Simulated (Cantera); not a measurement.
Cantera with NASA thermochemical tables; ideal gases at 1 bar, condensed phases pure. Values are per mole of reaction as written; species without (g) are pure solids or liquids, kept so even where they would boil at 1 bar.

3 CrN + Cr2O3 → 3 NO(g) + 5 Cr, with ΔH° = 1760.7 kJ and ΔS° = 558.5 J/K at 300 K.

### Question
How far is the shortcut ΔG° ≈ ΔH°(300 K) − T·ΔS°(300 K) from the full temperature-dependent value at 575, 725, 875, 1025, 1175, 1325 K?

### Answer
```csv
T (K),shortcut (kJ),full (kJ),difference (kJ),difference in log10 K
575,1439.5,1444.7,-5.1,0.46
725,1355.8,1366.2,-10.4,0.75
875,1272.0,1288.9,-16.9,1.01
1025,1188.2,1212.3,-24.1,1.23
1175,1104.5,1136.3,-31.8,1.42
1325,1020.7,1060.6,-39.9,1.57
```
The shortcut ignores the heat-capacity change of the reaction.
